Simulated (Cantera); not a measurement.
Dilute partial oxidation

An isothermal, constant-pressure homogeneous reactor starts with C₂H₆ : O₂ : N₂ = 0.0031 : 0.002 : 1 (molar parts), equivalence ratio 5.4, at 1150 K and 2.40 bar.

Detailed kinetics in Cantera: GRI-Mech 3.0 (53 species, 325 reactions). GRI-Mech 3.0 stops at C3 and has no aromatics, soot or wall deposition, so with more carbon than oxygen in the feed, carbon stays in small species such as C2H2 where larger ones or solid carbon would form.

| t (s) | x C₂H₆ | x O₂ | x CO₂ | x H | x HO₂ |
|---|---|---|---|---|---|
| 0.000600 | 0.00308 | 0.00199 | 6.23e-11 | 4.13e-8 | 2.31e-7 |
| 0.00126 | 0.00307 | 0.00199 | 6.83e-10 | 1.31e-7 | 1.20e-6 |
| 0.00263 | 0.00298 | 0.00198 | 6.46e-9 | 3.69e-7 | 3.65e-6 |
| 0.00552 | 0.00257 | 0.00192 | 9.96e-8 | 7.18e-7 | 3.86e-6 |
| 0.0116 | 0.00157 | 0.00173 | 1.07e-6 | 1.12e-6 | 3.04e-6 |
| 0.0242 | 0.000388 | 0.00112 | 1.09e-5 | 1.42e-6 | 1.44e-6 |
| 0.0508 | 7.46e-5 | 0.000481 | 3.23e-5 | 8.34e-7 | 4.34e-7 |
| 0.106 | 2.71e-5 | 0.000193 | 4.60e-5 | 4.03e-7 | 1.35e-7 |
| 0.223 | 1.27e-5 | 8.04e-5 | 5.29e-5 | 1.93e-7 | 4.36e-8 |
| 0.467 | 6.60e-6 | 3.45e-5 | 5.67e-5 | 9.45e-8 | 1.37e-8 |
| 0.978 | 3.77e-6 | 1.48e-5 | 5.92e-5 | 4.78e-8 | 3.93e-9 |
| 2.05 | 2.35e-6 | 6.09e-6 | 6.10e-5 | 2.54e-8 | 1.01e-9 |
| 4.30 | 1.58e-6 | 2.21e-6 | 6.25e-5 | 1.47e-8 | 2.32e-10 |
| 9.00 | 1.13e-6 | 5.96e-7 | 6.42e-5 | 9.84e-9 | 4.35e-11 |
x: mole fraction; the columns are a selection and need not sum to one.

Equilibrium at this temperature and pressure: C₂H₆ 4.02e-8, O₂ <1e-12, CO₂ 5.61e-9, H 4.06e-9, HO₂ <1e-12 (gas phase only).
